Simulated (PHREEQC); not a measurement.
PHREEQC input (ion-association model, phreeqc.dat):

```
SOLUTION 1
  temp 25
  pressure 300
  units mmol/kgw
  pH 7 charge
  Cl 17.52
  Pb 0.26
  Na 17
END
```

Output (species under 1e-12 mol/kgw left out):

```
Initial solution 1.

-----------------------------Solution composition------------------------------

	Elements           Molality       Moles

	Cl                1.752e-02   1.752e-02
	Na                1.700e-02   1.700e-02
	Pb                2.600e-04   2.600e-04

----------------------------Description of solution----------------------------

                                       pH  =   5.816      Charge balance
                                       pe  =   4.000
    Specific Conductance (µS/cm,  25°C)  = 2021
                        Density (g/cm³)  =   1.01102
                               Volume (L)  =   0.99015
                        Activity of water  =   0.999
                 Ionic strength (mol/kgw)  =   1.763e-02
                       Mass of water (kg)  =   1.000e+00
                 Total alkalinity (eq/kg)  =   2.709e-14
                       Temperature (°C)  =  25.00
                           Pressure (atm)  = 300.00
                  Electrical balance (eq)  =   5.675e-13
 Percent error, 100*(Cat-|An|)/(Cat+|An|)  =   0.00
                               Iterations  =   5
                                  Total H  = 1.110124e+02
                                  Total O  = 5.550622e+01

----------------------------Distribution of species----------------------------

                                               Log       Log       Log    mole V
   Species          Molality    Activity  Molality  Activity     Gamma  cm³/mol

   H+              1.706e-06   1.528e-06    -5.768    -5.816    -0.048      0.00
   OH-             9.756e-09   8.538e-09    -8.011    -8.069    -0.058     -2.98
   H2O             5.551e+01   9.994e-01     1.744    -0.000     0.000     17.83
Cl            1.752e-02
   Cl-             1.744e-02   1.529e-02    -1.758    -1.816    -0.057     18.34
   PbCl+           7.267e-05   6.384e-05    -4.139    -4.195    -0.056      8.82
   PbCl2           1.411e-06   1.417e-06    -5.850    -5.849     0.002     34.34
   PbCl3-          1.709e-08   1.502e-08    -7.767    -7.823    -0.056     63.80
   PbCl4-2         1.526e-10   9.090e-11    -9.816   -10.041    -0.225     97.66
Na            1.700e-02
   Na+             1.700e-02   1.497e-02    -1.770    -1.825    -0.055     -0.45
Pb            2.600e-04
   Pb+2            1.842e-04   1.097e-04    -3.735    -3.960    -0.225    -13.18
   PbCl+           7.267e-05   6.384e-05    -4.139    -4.195    -0.056      8.82
   PbOH+           1.686e-06   1.481e-06    -5.773    -5.830    -0.056     (0)
   PbCl2           1.411e-06   1.417e-06    -5.850    -5.849     0.002     34.34
   PbCl3-          1.709e-08   1.502e-08    -7.767    -7.823    -0.056     63.80
   Pb2OH+3         9.935e-09   3.095e-09    -8.003    -8.509    -0.506     (0)
   Pb(OH)2         4.667e-10   4.686e-10    -9.331    -9.329     0.002     (0)
   PbCl4-2         1.526e-10   9.090e-11    -9.816   -10.041    -0.225     97.66

------------------------------Saturation indices-------------------------------

  Phase               SI** log IAP   log K(298 K, 300 atm)

  H2(g)           -19.68    -22.93   -3.25  H2
  H2O(g)           -1.41     -0.00    1.41  H2O
  Halite           -5.26     -3.64    1.62  NaCl
  O2(g)           -43.74    -46.79   -3.05  O2
  Pb(OH)2          -0.36      7.67    8.03  Pb(OH)2

**For a gas, SI = log10(fugacity). Fugacity = pressure * phi / 1 atm.
  For ideal gases, phi = 1.
```

No solid was allowed to form. Species that the database lacks are ignored. Under pressure, the constants of complexes without a molar volume in the database are unreliable. Rows of some solids may be left out of the saturation table. The pe isn't typed and stays at its default of 4, so the indices of metals, sulfur and redox gases mean little. Solids without a molar volume get a wrong pressure term in the table.
